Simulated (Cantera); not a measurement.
Input (Python, Cantera) and output of one run.

```python
import numpy as np
import cantera as ct

gas_names = """
    CO AL2O O3 AL O O2
""".split()
cond_names = """
    AL(cr) AL(L) C(gr)
""".split()


# ... load() reads the species with a 1 bar reference pressure and builds the phases ...
species = {s.name: s for s in load("nasa_gas.yaml", gas_names) + load("nasa_condensed.yaml", cond_names)}
# Each term lists the table entries of one substance; the one whose range holds T is used.
reactions = {
    '2 Al + CO(g) = C + Al2O(g)':
        [(-2, ['AL(cr)', 'AL(L)']), (-1, ['CO']), (1, ['C(gr)']), (1, ['AL2O'])],
    'O3(g) + 6 Al(g) = 3 Al2O(g)':
        [(-1, ['O3']), (-6, ['AL']), (3, ['AL2O'])],
    'Al2O(g) = O(g) + 2 Al(g)':
        [(-1, ['AL2O']), (1, ['O']), (2, ['AL'])],
    '2 Al2O(g) = O2(g) + 4 Al(g)':
        [(-2, ['AL2O']), (1, ['O2']), (4, ['AL'])],
}


def pick(names, T):
    return next(species[n] for n in names if species[n].thermo.min_temp <= T <= species[n].thermo.max_temp)


results = []
for label, terms in reactions.items():
    print(label)
    print("     T/K   dH/kJ  dS/(J/K)   dG/kJ   log10 K")
    for T in [1073, 1223, 1373, 1523, 1673, 1823, 1973, 2123, 2273, 2423]:
        used = [(nu, pick(names, T)) for nu, names in terms]
        dH = sum(nu * s.thermo.h(T) for nu, s in used) / 1e6
        dS = sum(nu * s.thermo.s(T) for nu, s in used) / 1e3
        dG = dH - T * dS / 1e3
        logK = -dG * 1e6 / (ct.gas_constant * T * np.log(10))
        results.append((label, T, dH, dS, dG, logK, [s.name for _, s in used]))
        print(f"{T:8g} {dH:8.1f} {dS:8.1f} {dG:8.1f} {logK:8.2f}")
```

It prints:

```
2 Al + CO(g) = C + Al2O(g)
     T/K   dH/kJ  dS/(J/K)   dG/kJ   log10 K
    1073    -66.8    -36.8    -27.3     1.33
    1223    -68.9    -38.6    -21.6     0.92
    1373    -70.9    -40.2    -15.7     0.60
    1523    -72.9    -41.6     -9.6     0.33
    1673    -74.9    -42.8     -3.3     0.10
    1823    -76.8    -43.9      3.2    -0.09
    1973    -78.7    -44.9      9.9    -0.26
    2123    -80.6    -45.8     16.7    -0.41
    2273    -82.5    -46.7     23.7    -0.54
    2423    -84.3    -47.5     30.7    -0.66
O3(g) + 6 Al(g) = 3 Al2O(g)
     T/K   dH/kJ  dS/(J/K)   dG/kJ   log10 K
    1073  -2556.7   -472.7  -2049.5    99.77
    1223  -2556.3   -472.4  -1978.6    84.50
    1373  -2556.0   -472.1  -1907.8    72.58
    1523  -2555.7   -471.9  -1837.0    63.00
    1673  -2555.8   -472.0  -1766.2    55.14
    1823  -2556.1   -472.2  -1695.4    48.58
    1973  -2557.0   -472.6  -1624.5    43.01
    2123  -2558.3   -473.2  -1553.6    38.22
    2273  -2560.1   -474.1  -1482.5    34.07
    2423  -2562.4   -475.0  -1411.3    30.43
Al2O(g) = O(g) + 2 Al(g)
     T/K   dH/kJ  dS/(J/K)   dG/kJ   log10 K
    1073   1057.4    245.3    794.2   -38.66
    1223   1057.7    245.5    757.4   -32.35
    1373   1057.9    245.7    720.6   -27.41
    1523   1058.0    245.8    683.7   -23.45
    1673   1058.1    245.8    646.8   -20.20
    1823   1058.2    245.9    610.0   -17.48
    1973   1058.3    245.9    573.1   -15.17
    2123   1058.4    246.0    536.2   -13.19
    2273   1058.4    246.0    499.3   -11.47
    2423   1058.5    246.0    462.4    -9.97
2 Al2O(g) = O2(g) + 4 Al(g)
     T/K   dH/kJ  dS/(J/K)   dG/kJ   log10 K
    1073   1609.0    360.1   1222.6   -59.52
    1223   1608.5    359.7   1168.6   -49.91
    1373   1608.0    359.3   1114.7   -42.41
    1523   1607.5    359.0   1060.8   -36.38
    1673   1607.0    358.7   1007.0   -31.44
    1823   1606.5    358.4    953.2   -27.31
    1973   1606.1    358.2    899.4   -23.81
    2123   1605.7    358.0    845.7   -20.81
    2273   1605.3    357.8    792.1   -18.20
    2423   1605.0    357.6    738.4   -15.92
```

Cantera with NASA thermochemical tables; ideal gases at 1 bar, condensed phases pure. Condensed species are held in their standard states even where they would react or evaporate.
